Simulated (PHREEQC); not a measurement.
Part of a PHREEQC output (ion-association model, wateq4f.dat) (species under 1e-09 mol/kgw left out):

```
Initial solution 1.

-----------------------------Solution composition------------------------------

	Elements           Molality       Moles

	Ca                1.762e-03   1.762e-03
	Cl                3.221e-03   3.221e-03
	K                 1.201e-04   1.201e-04
	Mg                1.215e-03   1.215e-03
	Na                3.337e-03   3.337e-03
	O(0)              4.270e-05   4.270e-05
	S(6)              1.408e-02   1.408e-02

----------------------------Description of solution----------------------------

                                       pH  =   1.960
                                       pe  =  12.700
                        Activity of water  =   0.999
                 Ionic strength (mol/kgw)  =   3.200e-02
                       Mass of water (kg)  =   1.000e+00
                 Total alkalinity (eq/kg)  =  -1.778e-02
                       Temperature (°C)  =  25.00
                  Electrical balance (eq)  =  -4.180e-03
 Percent error, 100*(Cat-|An|)/(Cat+|An|)  =  -9.45
                               Iterations  =   4
                                  Total H  = 1.110302e+02
                                  Total O  = 5.556257e+01

---------------------------------Redox couples---------------------------------

	Redox couple             pe  Eh (volts)

	O(-2)/O(0)          18.3933      1.0881

----------------------------Distribution of species----------------------------

                                               Log       Log       Log    mole V
   Species          Molality    Activity  Molality  Activity     Gamma  cm³/mol

   H+              1.258e-02   1.096e-02    -1.900    -1.960    -0.060      0.00
   H2O             5.551e+01   9.994e-01     1.744    -0.000     0.000     18.07
Ca            1.762e-03
   Ca+2            1.205e-03   6.370e-04    -2.919    -3.196    -0.277     (0)
   CaSO4           5.175e-04   5.213e-04    -3.286    -3.283     0.003     (0)
   CaHSO4+         3.957e-05   3.348e-05    -4.403    -4.475    -0.072     (0)
Cl            3.221e-03
   Cl-             3.221e-03   2.709e-03    -2.492    -2.567    -0.075     (0)
K             1.201e-04
   K+              1.168e-04   9.825e-05    -3.932    -4.008    -0.075     (0)
   KSO4-           3.321e-06   2.831e-06    -5.479    -5.548    -0.069     (0)
Mg            1.215e-03
   Mg+2            8.032e-04   4.319e-04    -3.095    -3.365    -0.269     (0)
   MgSO4           4.122e-04   4.153e-04    -3.385    -3.382     0.003     (0)
Na            3.337e-03
   Na+             3.271e-03   2.774e-03    -2.485    -2.557    -0.071     (0)
   NaSO4-          6.688e-05   5.702e-05    -4.175    -4.244    -0.069     (0)
O(0)          4.270e-05
   O2              2.135e-05   2.151e-05    -4.671    -4.667     0.003     (0)
S(6)          1.408e-02
   SO4-2           7.875e-03   4.101e-03    -2.104    -2.387    -0.283     (0)
   HSO4-           5.162e-03   4.372e-03    -2.287    -2.359    -0.072     (0)
   CaSO4           5.175e-04   5.213e-04    -3.286    -3.283     0.003     (0)
   MgSO4           4.122e-04   4.153e-04    -3.385    -3.382     0.003     (0)
   NaSO4-          6.688e-05   5.702e-05    -4.175    -4.244    -0.069     (0)
   CaHSO4+         3.957e-05   3.348e-05    -4.403    -4.475    -0.072     (0)
   KSO4-           3.321e-06   2.831e-06    -5.479    -5.548    -0.069     (0)

------------------------------Saturation indices-------------------------------

  Phase               SI** log IAP   log K(298 K,   1 atm)

  Brucite         -16.29      0.55   16.84  Mg(OH)2
  Epsomite         -3.61     -5.75   -2.14  MgSO4:7H2O
  Gypsum           -1.00     -5.58   -4.58  CaSO4:2H2O
  H2(g)           -29.32    -32.47   -3.15  H2
  H2O(g)           -1.51     -0.00    1.51  H2O
  Halite           -6.71     -5.12    1.58  NaCl
  Mirabilite       -6.39     -7.50   -1.11  Na2SO4:10H2O
  O2(g)            -1.78     -4.67   -2.89  O2
  Portlandite     -22.08      0.72   22.80  Ca(OH)2
  Thenardite       -7.32     -7.50   -0.18  Na2SO4

**For a gas, SI = log10(fugacity). Fugacity = pressure * phi / 1 atm.
  For ideal gases, phi = 1.
```

Q: What share of the Na does its main species hold, and what mean charge does dissolved Na carry?

A: Na+ holds 98 % of the Na; over all its species the charge per Na is 0.96.

Precipitation was switched off in this run. Rows of some solids may be left out of the saturation table.
